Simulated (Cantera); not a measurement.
## Dilute partial oxidation

An isothermal, constant-pressure homogeneous reactor starts with C2H4 : O2 : N2 = 0.0023 : 0.0021 : 1 (molar parts), equivalence ratio 3.3, at 1623 K and 820000 Pa.

Detailed kinetics in Cantera: GRI-Mech 3.0 (53 species, 325 reactions). GRI-Mech 3.0 was tuned for natural gas; its chemistry of ethylene as a main component is partial and can be far from experiment.

```csv
t (s),x C2H4,x O2,x CH4,x H2O,x NO,x CH2,x C2H6
0.000300,6.62e-5,0.000437,0.000148,0.00116,2.74e-6,6.19e-7,2.28e-6
0.000773,2.37e-5,0.000250,0.000158,0.00132,2.26e-6,1.92e-7,1.59e-6
0.00199,1.00e-5,0.000134,0.000171,0.00141,1.79e-6,6.84e-8,8.69e-7
0.00514,4.72e-6,6.36e-5,0.000185,0.00146,1.43e-6,2.26e-8,4.00e-7
0.0132,2.66e-6,2.33e-5,0.000194,0.00148,1.19e-6,7.20e-9,1.92e-7
0.0341,2.02e-6,4.33e-6,0.000193,0.00147,1.02e-6,2.64e-9,1.17e-7
0.0879,1.85e-6,1.03e-7,0.000177,0.00141,8.71e-7,1.66e-9,8.45e-8
0.227,1.76e-6,6.92e-12,0.000150,0.00131,6.78e-7,1.35e-9,5.61e-8
0.584,1.71e-6,<1e-12,0.000123,0.00120,5.23e-7,1.06e-9,3.46e-8
1.51,1.66e-6,<1e-12,0.000106,0.00107,4.56e-7,8.08e-10,2.30e-8
3.88,1.55e-6,<1e-12,8.95e-5,0.000838,3.56e-7,5.32e-10,1.38e-8
10.0,1.31e-6,<1e-12,6.54e-5,0.000540,2.18e-7,2.90e-10,6.09e-9
```
x: mole fraction; the columns are a selection and need not sum to one.

Equilibrium at this temperature and pressure: C2H4 1.71e-9, O2 <1e-12, CH4 4.27e-7, H2O 5.97e-8, NO <1e-12, CH2 1.12e-12, C2H6 <1e-12 (gas phase only).
